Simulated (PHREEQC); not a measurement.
PHREEQC input (Pitzer model, pitzer.dat):

```
SOLUTION 1
  temp 20
  units mol/kgw
  pH 7 charge
  Cl 2.3
  K 2.366
  S(6) 0.033
  Si 0.0018
END
```

Output:

```
Initial solution 1.

-----------------------------Solution composition------------------------------

	Elements           Molality       Moles

	Cl                2.300e+00   2.300e+00
	K                 2.366e+00   2.366e+00
	S(6)              3.300e-02   3.300e-02
	Si                1.800e-03   1.800e-03

----------------------------Description of solution----------------------------

                                       pH  =   6.135      Charge balance
                                       pe  =   4.000
    Specific Conductance (µS/cm,  20°C)  = 157190
                        Density (g/cm³)  =   1.09890
                               Volume (L)  =   1.07143
                        Activity of water  =   0.926
                 Ionic strength (mol/kgw)  =   2.399e+00
                       Mass of water (kg)  =   1.000e+00
                 Total alkalinity (eq/kg)  =   4.489e-16
                       Temperature (°C)  =  20.00
                  Electrical balance (eq)  =   2.845e-12
 Percent error, 100*(Cat-|An|)/(Cat+|An|)  =   0.00
                               Iterations  =  12
                         Gamma iterations  =   5
                      Osmotic coefficient  =   0.91067
                         Density of water  =   0.99820
                                  Total H  = 1.110196e+02
                                  Total O  = 5.564542e+01

----------------------------Distribution of species----------------------------

                                                    MacInnes  MacInnes
                                MacInnes       Log       Log       Log    mole V
   Species          Molality    Activity  Molality  Activity     Gamma  cm³/mol

   H+              6.753e-07   7.320e-07    -6.171    -6.135     0.035      0.00
   OH-             1.196e-08   8.658e-09    -7.922    -8.063    -0.140     -0.35
   H2O             5.551e+01   9.258e-01     1.744    -0.033     0.000     18.05
Cl            2.300e+00
   Cl-             2.300e+00   1.301e+00     0.362     0.114    -0.248     19.22
K             2.366e+00
   K+              2.366e+00   1.324e+00     0.374     0.122    -0.252     10.40
S(6)          3.300e-02
   SO4-2           3.300e-02   1.144e-03    -1.481    -2.942    -1.460     21.44
   HSO4-           1.618e-07   6.949e-08    -6.791    -7.158    -0.367     41.11
Si            1.800e-03
   H4SiO4          1.799e-03   1.895e-03    -2.745    -2.722     0.023     52.53
   H3SiO4-         8.251e-07   3.190e-07    -6.083    -6.496    -0.413     29.20
   H2SiO4-2        1.440e-12   2.120e-14   -11.842   -13.674    -1.832     (0)

------------------------------Saturation indices-------------------------------

  Phase               SI** log IAP   log K(293 K,   1 atm)

  Arcanite         -0.75     -2.70   -1.95  K2SO4
  Chalcedony        0.95     -2.66   -3.61  SiO2
  H2O(g)           -1.67     -0.03    1.63  H2O
  Misenite        -45.62    -56.43  -10.81  K8H6(SO4)7
  Quartz            1.40     -2.66   -4.05  SiO2
  SiO2(a)           0.05     -2.66   -2.71  SiO2
  Sylvite          -0.61      0.24    0.84  KCl

**For a gas, SI = log10(fugacity). Fugacity = pressure * phi / 1 atm.
  For ideal gases, phi = 1.
```

This is a speciation only: nothing precipitates in the calculation. Complexes and solids missing from the database can't appear. In brines, pH and single-ion activities rest on the MacInnes convention. Rows of some solids may be left out of the saturation table. The pe isn't typed and stays at its default of 4, so the indices of metals, sulfur and redox gases mean little.
